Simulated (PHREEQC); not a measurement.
Model water analysis in mg/L, 25 °C, pH 6.81, pe 9.9:

| constituent | mg/L |
|---|---|
| Na | 0.946 |
| K | 7.12 |
| Ca | 8.3 |
| Mg | 4.19 |
| Cl | 16.2 |
| S(6) as SO4 | 9.27 |
| Alkalinity as HCO3 | 20.7 |
| Ba | 1.32 |
| Cd | 0.0299 |
| Br | 0.0181 |
| B | 0.00144 |

Valence states are taken as typed.

Model: ion-association model, phreeqc.dat, run in PHREEQC.

This is a speciation only: nothing precipitates in the calculation.

Q: Order these Cd species by the share of Cd that they hold, largest first: Cd+2, CdCl+, CdHCO3+, CdSO4.

A: Cd+2 (94 %), CdCl+ (3.5 %), CdSO4 (1.8 %), CdHCO3+ (0.85 %)

The pH is 6.81 and the ionic strength 0.00146 mol/kgw. The solution is supersaturated, for example in Barite, so a real one may precipitate; this is no full list.
